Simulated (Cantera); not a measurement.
Standard-state values (1 bar) from the NASA 1993 polynomials, evaluated with Cantera. Values are per mole of reaction as written; species without (g) are pure solids or liquids, kept so even where they would boil at 1 bar.

Q: Between 748 and 1198 K, where is each reaction favourable under standard conditions?
- 4 CrN + 7 H₂O₂(g) ⇌ 7 H₂(g) + 4 NO₂(g) + 2 Cr₂O₃

A: 
- 4 CrN + 7 H₂O₂(g) ⇌ 7 H₂(g) + 4 NO₂(g) + 2 Cr₂O₃: ΔG° is -910 kJ at 748 K and -1052 kJ at 1198 K; it stays negative (K > 1). ΔH° is -668 kJ and ΔS° 321 J/K at 1198 K.
